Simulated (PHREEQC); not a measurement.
PHREEQC input (ion-association model, phreeqc.dat):

```
SOLUTION 1
  temp 70
  units mol/kgw
  pH 7 charge
  P 0.069
  K 0.138
END
```

Output:

```
Initial solution 1.

-----------------------------Solution composition------------------------------

	Elements           Molality       Moles

	K                 1.380e-01   1.380e-01
	P                 6.900e-02   6.900e-02

----------------------------Description of solution----------------------------

                                       pH  =   8.833      Charge balance
                                       pe  =   4.000
    Specific Conductance (µS/cm,  70°C)  = 25668
                        Density (g/cm³)  =   0.98765
                               Volume (L)  =   1.02468
                        Activity of water  =   0.997
                 Ionic strength (mol/kgw)  =   1.986e-01
                       Mass of water (kg)  =   1.000e+00
                 Total alkalinity (eq/kg)  =   6.900e-02
                       Temperature (°C)  =  70.00
                  Electrical balance (eq)  =  -2.798e-11
 Percent error, 100*(Cat-|An|)/(Cat+|An|)  =  -0.00
                               Iterations  =   8
                                  Total H  = 1.110818e+02
                                  Total O  = 5.578238e+01

----------------------------Distribution of species----------------------------

                                               Log       Log       Log    mole V
   Species          Molality    Activity  Molality  Activity     Gamma  cm³/mol

   OH-             1.597e-04   1.097e-04    -3.797    -3.960    -0.163     -3.42
   H+              1.874e-09   1.468e-09    -8.727    -8.833    -0.106      0.00
   H2O             5.551e+01   9.966e-01     1.744    -0.002     0.000     18.43
H(0)          1.975e-29
   H2              9.877e-30   1.034e-29   -29.005   -28.986     0.020     28.58
K             1.380e-01
   K+              1.337e-01   9.248e-02    -0.874    -1.034    -0.160     10.27
   KHPO4-          4.275e-03   3.115e-03    -2.369    -2.507    -0.137     36.70
O(0)          3.071e-22
   O2              1.536e-22   1.607e-22   -21.814   -21.794     0.020     32.79
P             6.900e-02
   HPO4-2          6.398e-02   1.727e-02    -1.194    -1.763    -0.569      6.18
   KHPO4-          4.275e-03   3.115e-03    -2.369    -2.507    -0.137     36.70
   H2PO4-          4.503e-04   3.281e-04    -3.347    -3.484    -0.137     32.75
   PO4-3           2.906e-04   1.159e-05    -3.537    -4.936    -1.399    -24.03
   H3PO4           1.080e-10   1.130e-10    -9.967    -9.947     0.020     48.89

------------------------------Saturation indices-------------------------------

  Phase               SI** log IAP   log K(343 K,   1 atm)

  H2(g)           -25.85    -28.99   -3.14  H2
  H2O(g)           -0.52     -0.00    0.51  H2O
  O2(g)           -18.70    -21.79   -3.09  O2

**For a gas, SI = log10(fugacity). Fugacity = pressure * phi / 1 atm.
  For ideal gases, phi = 1.
```

Precipitation was switched off in this run. At this temperature some constants are extrapolated from 25 °C, and those without enthalpy data are left unchanged. Rows of some solids may be left out of the saturation table. The pe isn't typed and stays at its default of 4, so the indices of metals, sulfur and redox gases mean little. Solids whose constants lack an enthalpy keep their 25 °C log K in the table.
